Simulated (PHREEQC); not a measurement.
Part of a PHREEQC output (Pitzer model, pitzer.dat) (species under 1e-09 mol/kgw left out):

```
Initial solution 1.

-----------------------------Solution composition------------------------------

	Elements           Molality       Moles

	Br                2.200e-02   2.200e-02
	K                 5.000e-02   5.000e-02
	Si                1.400e-02   1.400e-02

----------------------------Description of solution----------------------------

                                       pH  =  12.003      Charge balance
                                       pe  =   4.000
    Specific Conductance (µS/cm,  25°C)  = 6760
                        Density (g/cm³)  =   1.00098
                               Volume (L)  =   1.00427
                        Activity of water  =   0.998
                 Ionic strength (mol/kgw)  =   5.173e-02
                       Mass of water (kg)  =   1.000e+00
                 Total alkalinity (eq/kg)  =   2.800e-02
                       Temperature (°C)  =  25.00
                  Electrical balance (eq)  =   3.965e-13
 Percent error, 100*(Cat-|An|)/(Cat+|An|)  =   0.00
                               Iterations  =  13
                         Gamma iterations  =   3
                      Osmotic coefficient  =   0.93410
                         Density of water  =   0.99704
                                  Total H  = 1.110651e+02
                                  Total O  = 5.557455e+01

----------------------------Distribution of species----------------------------

                                                    MacInnes  MacInnes
                                MacInnes       Log       Log       Log    mole V
   Species          Molality    Activity  Molality  Activity     Gamma  cm³/mol

   OH-             1.233e-02   1.017e-02    -1.909    -1.993    -0.084     -3.87
   H2O             5.551e+01   9.983e-01     1.744    -0.001     0.000     18.07
Br            2.200e-02
   Br-             2.200e-02   1.790e-02    -1.658    -1.747    -0.090     24.85
K             5.000e-02
   K+              5.000e-02   4.043e-02    -1.301    -1.393    -0.092      9.17
Si            1.400e-02
   H3SiO4-         1.220e-02   9.727e-03    -1.914    -2.012    -0.098     28.16
   H2SiO4-2        1.733e-03   6.660e-04    -2.761    -3.177    -0.415     (0)
   H4SiO4          6.535e-05   6.555e-05    -4.185    -4.183     0.001     52.08

------------------------------Saturation indices-------------------------------

  Phase               SI** log IAP   log K(298 K,   1 atm)

  Chalcedony       -0.63     -4.18   -3.55  SiO2
  H2O(g)           -1.50     -0.00    1.50  H2O
  Quartz           -0.20     -4.18   -3.98  SiO2
  SiO2(a)          -1.52     -4.18   -2.66  SiO2

**For a gas, SI = log10(fugacity). Fugacity = pressure * phi / 1 atm.
  For ideal gases, phi = 1.
```

Q: What share of the Si does its main species hold, and what mean charge does dissolved Si carry?

A: H3SiO4- holds 87 % of the Si; over all its species the charge per Si is -1.12.

This is a speciation only: nothing precipitates in the calculation. Rows of some solids may be left out of the saturation table. The pe isn't typed and stays at its default of 4, so the indices of metals, sulfur and redox gases mean little. The printed conductance leaves out ions that have no diffusion coefficient in the database.
